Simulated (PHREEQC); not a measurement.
Part of a PHREEQC output (ion-association model, wateq4f.dat) (species under 1e-09 mol/kgw left out):

```
Initial solution 1.

-----------------------------Solution composition------------------------------

	Elements           Molality       Moles

	Cl                3.600e-03   3.600e-03
	Na                1.500e-03   1.500e-03
	Zn                1.800e-03   1.800e-03

----------------------------Description of solution----------------------------

                                       pH  =   8.426      Charge balance
                                       pe  =   4.000
                        Activity of water  =   1.000
                 Ionic strength (mol/kgw)  =   4.501e-03
                       Mass of water (kg)  =   1.000e+00
                 Total alkalinity (eq/kg)  =   1.500e-03
                       Temperature (°C)  =  25.00
                  Electrical balance (eq)  =   1.227e-13
 Percent error, 100*(Cat-|An|)/(Cat+|An|)  =   0.00
                               Iterations  =  11
                                  Total H  = 1.110139e+02
                                  Total O  = 5.550772e+01

----------------------------Distribution of species----------------------------

                                               Log       Log       Log    mole V
   Species          Molality    Activity  Molality  Activity     Gamma  cm³/mol

   OH-             2.875e-06   2.672e-06    -5.541    -5.573    -0.032     (0)
   H+              4.000e-09   3.746e-09    -8.398    -8.426    -0.029      0.00
   H2O             5.551e+01   9.999e-01     1.744    -0.000     0.000     18.07
Cl            3.600e-03
   Cl-             3.573e-03   3.321e-03    -2.447    -2.479    -0.032     (0)
   ZnOHCl          2.053e-05   2.055e-05    -4.688    -4.687     0.000     (0)
   ZnCl+           6.727e-06   6.257e-06    -5.172    -5.204    -0.031     (0)
   ZnCl2           2.174e-08   2.176e-08    -7.663    -7.662     0.000     (0)
Na            1.500e-03
   Na+             1.500e-03   1.396e-03    -2.824    -2.855    -0.031     (0)
Zn            1.800e-03
   Zn+2            9.246e-04   7.000e-04    -3.034    -3.155    -0.121     (0)
   Zn(OH)2         6.273e-04   6.280e-04    -3.203    -3.202     0.000     (0)
   ZnOH+           2.202e-04   2.049e-04    -3.657    -3.688    -0.031     (0)
   ZnOHCl          2.053e-05   2.055e-05    -4.688    -4.687     0.000     (0)
   ZnCl+           6.727e-06   6.257e-06    -5.172    -5.204    -0.031     (0)
   Zn(OH)3-        5.698e-07   5.301e-07    -6.244    -6.276    -0.031     (0)
   ZnCl2           2.174e-08   2.176e-08    -7.663    -7.662     0.000     (0)

------------------------------Saturation indices-------------------------------

  Phase               SI** log IAP   log K(298 K,   1 atm)

  H2(g)           -24.85    -28.00   -3.15  H2
  H2O(g)           -1.51     -0.00    1.51  H2O
  Halite           -6.92     -5.33    1.58  NaCl
  O2(g)           -33.48    -36.37   -2.89  O2
  Zincite(c)        2.56     13.70   11.14  ZnO
  Zn(OH)2-a         1.25     13.70   12.45  Zn(OH)2
  Zn(OH)2-b         1.95     13.70   11.75  Zn(OH)2
  Zn(OH)2-c         1.50     13.70   12.20  Zn(OH)2
  Zn(OH)2-e         2.20     13.70   11.50  Zn(OH)2
  Zn(OH)2-g         1.99     13.70   11.71  Zn(OH)2
  Zn2(OH)3Cl        1.29     16.49   15.20  Zn2(OH)3Cl
  Zn5(OH)8Cl2       8.18     46.68   38.50  Zn5(OH)8Cl2
  ZnCl2           -15.14     -8.11    7.03  ZnCl2
  ZnMetal         -36.91    -11.15   25.76  Zn
  ZnO(a)            2.39     13.70   11.31  ZnO

**For a gas, SI = log10(fugacity). Fugacity = pressure * phi / 1 atm.
  For ideal gases, phi = 1.
```

What share of the Zn does its main species hold, and what mean charge does dissolved Zn carry?

Zn+2 holds 51 % of the Zn; over all its species the charge per Zn is 1.15.

No solid was allowed to form. Saturation is exceeded, for instance for Zn(OH)2-e, Zn5(OH)8Cl2; the values hold only as long as no solid forms. Species that the database lacks are ignored. Rows of some solids may be left out of the saturation table. The pe isn't typed and stays at its default of 4, so the indices of metals, sulfur and redox gases mean little.
